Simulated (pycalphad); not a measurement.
An equivalent pycalphad script:

```python
from pycalphad import Database, equilibrium, calculate, variables as v
import numpy as np
db = Database('COST507.tdb')
comps = ['AL', 'SI', 'ZR', 'VA']
phases = ['AL2ZR', 'AL2ZR3', 'AL3ZR', 'AL3ZR2', 'AL3ZR5', 'AL4ZR5', 'ALZR', 'ALZR2', 'ALZR3', 'BCC_A2', 'DIAMOND_A4', 'FCC_A1', 'HCP_A3', 'LIQUID', 'OMEGA', 'SI2ZR', 'SI2ZR3', 'SI3ZR5', 'SI4ZR5', 'SIZR', 'SIZR2', 'SIZR3']
eq = equilibrium(db, comps, phases, {v.X('SI'): 0.0212, v.X('ZR'): 0.012, v.T: np.arange(1850, 499, -25), v.P: 101325, v.N: 1}, output=['HM', 'SM'])
```

Computed with pycalphad from the COST 507 light-alloy database (1999), at 1 atm. The data set is of 1999 and partly superseded. The system is extrapolated from its subsystems; higher-order compounds may be missing. Amounts are mole fractions of atoms.

Results at three of the temperatures:

```
T = 1825.00 K, P = 101325 Pa, N = 1 mol of atoms
G = -114927 J/mol, H = 56281 J/mol, S = 93.81 J/(mol K)  (SER reference)
chemical potentials (J/mol): Al -112560, Si -153139, Zr -238080
phase             fraction      x(Al)      x(Si)      x(Zr)
LIQUID              1.0000     0.9668     0.0212     0.0120
```

```
T = 1175.00 K, P = 101325 Pa, N = 1 mol of atoms
G = -58203 J/mol, H = 34944 J/mol, S = 79.27 J/(mol K)  (SER reference)
chemical potentials (J/mol): Al -56272, Si -73658, Zr -186440
phase             fraction      x(Al)      x(Si)      x(Zr)
LIQUID              0.9689     0.9738     0.0219     0.0044
AL3ZR               0.0311     0.7500       none     0.2500
```

```
T = 600.00 K, P = 101325 Pa, N = 1 mol of atoms
G = -21929 J/mol, H = 5907 J/mol, S = 46.39 J/(mol K)  (SER reference)
chemical potentials (J/mol): Al -19991, Si -19491, Zr -182370
phase             fraction      x(Al)      x(Si)      x(Zr)
FCC_A1              0.9671     0.9997   0.000289   1.88e-06
SI2ZR               0.0268       none     0.6667     0.3333
SIZR                0.0062       none     0.5000     0.5000
```

Changes of the phase set, refined by bisection:

| T (K) | phases above | phases below |
|---|---|---|
| 1318.5 | liquid | AL3ZR + liquid |
| 1152.7 | AL3ZR + liquid | AL3ZR + liquid + SIZR |
| 924.5 | AL3ZR + liquid + SIZR | fcc + liquid + SIZR |
| 889.5 | fcc + liquid + SIZR | fcc + SI2ZR + SIZR |

Database names, with the compositions (at.%) that they take in these runs: AL3ZR: Al 75 Zr 25; SIZR: Si 50 Zr 50; SI2ZR: Si 67 Zr 33. FCC_A1 is fcc. An entry "none" or "no" means that the model of the phase leaves that element out.
